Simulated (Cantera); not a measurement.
Cantera run, input and output.

```python
import numpy as np
import cantera as ct

gas = ct.Solution("gri30.yaml")
gas.TPX = 1525, 13332, {'CH4': 1, 'H2O': 0.31, 'H2': 0.87}
inlet = ct.Reservoir(gas, clone=True)

reactor = ct.IdealGasConstPressureReactor(gas, energy="off", clone=False)
exhaust = ct.Reservoir(gas, clone=True)
tau = [0.82, 0.3, 0.11, 0.041, 0.015, 0.0056, 0.0021][0]
for a, b in ((inlet, reactor), (reactor, exhaust)):
    ct.MassFlowController(a, b, mdot=lambda t: reactor.mass / tau)
net = ct.ReactorNet([reactor])
show = ['CH4', 'H2O', 'H2', 'OH', 'CH2CO', 'H2O2']

rows = []
print(f"{'tau/s':>10s}{'T/K':>9s}" + "".join(f"{s:>11s}" for s in show))
for tau in [0.82, 0.3, 0.11, 0.041, 0.015, 0.0056, 0.0021]:
    net.initial_time = 0.0
    net.advance(30 * tau)
    before = gas.X
    net.advance(40 * tau)
    drift = np.max(np.abs(gas.X - before) / (gas.X + 1e-9))
    rows.append([gas.T, *gas[show].X, drift])
    print(f"{tau:10.3e}{gas.T:9.1f}" + "".join(f"{x:11.3e}" for x in gas[show].X))
```

It prints:

```
     tau/s      T/K        CH4        H2O         H2         OH      CH2CO       H2O2
 8.200e-01   1525.0  2.886e-01  1.247e-01  5.275e-01  1.978e-07  6.349e-06  6.072e-15
 3.000e-01   1525.0  3.672e-01  1.333e-01  4.673e-01  2.043e-07  3.647e-06  6.476e-15
 1.100e-01   1525.0  4.182e-01  1.385e-01  4.286e-01  2.072e-07  1.481e-06  6.664e-15
 4.100e-02   1525.0  4.431e-01  1.409e-01  4.099e-01  2.036e-07  3.947e-07  6.436e-15
 1.500e-02   1525.0  4.535e-01  1.419e-01  4.024e-01  1.885e-07  5.295e-08  5.515e-15
 5.600e-03   1525.0  4.571e-01  1.421e-01  3.999e-01  1.548e-07  2.703e-09  3.718e-15
 2.100e-03   1525.0  4.582e-01  1.422e-01  3.993e-01  1.031e-07  3.752e-11  1.648e-15
```

Detailed kinetics in Cantera: GRI-Mech 3.0 (53 species, 325 reactions). GRI-Mech 3.0 stops at C3 and has no aromatics, soot or wall deposition, so with more carbon than oxygen in the feed, carbon stays in small species such as C2H2 where larger ones or solid carbon would form.
